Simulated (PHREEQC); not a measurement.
**Brine: an equilibrium model**

Consider water at 25 °C with 3 mol/kgw NaBr and 0.28 mol/kgw MgSO4. It is in equilibrium with CO2 at log p = -3.5 (atm). Otherwise closed; pH follows from the charge balance.

Model: Pitzer model, pitzer.dat, run in PHREEQC.

Question: Give the saturation index SI = log(IAP/K) of Mirabilite (Na2SO4:10H2O), Thenardite (Na2SO4), before anything precipitates. Which could form?

Answer: Mirabilite -0.80; Thenardite -1.15. All of them are undersaturated. (pH 5.40.)

In brines, pH and single-ion activities rest on the MacInnes convention.
